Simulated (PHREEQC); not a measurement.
PHREEQC input (ion-association model, phreeqc.dat):

```
SOLUTION 1
  temp 25
  units mol/kgw
  pH 7 charge
  P 0.003
  S(6) 0.0036
  Si 1e-06
END
```

Output (species under 1e-10 mol/kgw left out):

```
Initial solution 1.

-----------------------------Solution composition------------------------------

	Elements           Molality       Moles

	P                 3.000e-03   3.000e-03
	S(6)              3.600e-03   3.600e-03
	Si                1.000e-06   1.000e-06

----------------------------Description of solution----------------------------

                                       pH  =   2.160      Charge balance
                                       pe  =   4.000
    Specific Conductance (µS/cm,  25°C)  = 2902
                        Density (g/cm³)  =   0.99749
                               Volume (L)  =   1.00317
                        Activity of water  =   1.000
                 Ionic strength (mol/kgw)  =   9.971e-03
                       Mass of water (kg)  =   1.000e+00
                 Total alkalinity (eq/kg)  =  -1.020e-02
                       Temperature (°C)  =  25.00
                  Electrical balance (eq)  =  -3.591e-16
 Percent error, 100*(Cat-|An|)/(Cat+|An|)  =  -0.00
                               Iterations  =   9
                                  Total H  = 1.110286e+02
                                  Total O  = 5.553262e+01

----------------------------Distribution of species----------------------------

                                               Log       Log       Log    mole V
   Species          Molality    Activity  Molality  Activity     Gamma  cm³/mol

   H+              7.567e-03   6.912e-03    -2.121    -2.160    -0.039      0.00
   H2O             5.551e+01   9.998e-01     1.744    -0.000     0.000     18.07
P             3.000e-03
   H2PO4-          1.563e-03   1.415e-03    -2.806    -2.849    -0.043     33.28
   H3PO4           1.437e-03   1.440e-03    -2.843    -2.842     0.001     47.41
   HPO4-2          1.902e-08   1.271e-08    -7.721    -7.896    -0.175      6.97
S(6)          3.600e-03
   SO4-2           2.404e-03   1.605e-03    -2.619    -2.794    -0.175     14.77
   HSO4-           1.196e-03   1.079e-03    -2.922    -2.967    -0.045     40.34
Si            1.000e-06
   H4SiO4          1.000e-06   1.002e-06    -6.000    -5.999     0.001     52.08

------------------------------Saturation indices-------------------------------

  Phase               SI** log IAP   log K(298 K,   1 atm)

  Chalcedony       -2.45     -6.00   -3.55  SiO2
  H2(g)           -12.37    -15.47   -3.10  H2
  H2O(g)           -1.50     -0.00    1.50  H2O
  O2(g)           -58.55    -61.44   -2.89  O2
  Quartz           -2.02     -6.00   -3.98  SiO2
  SiO2(a)          -3.29     -6.00   -2.71  SiO2

**For a gas, SI = log10(fugacity). Fugacity = pressure * phi / 1 atm.
  For ideal gases, phi = 1.
```

No solid was allowed to form. Complexes and solids missing from the database can't appear. Rows of some solids may be left out of the saturation table. The pe isn't typed and stays at its default of 4, so the indices of metals, sulfur and redox gases mean little.
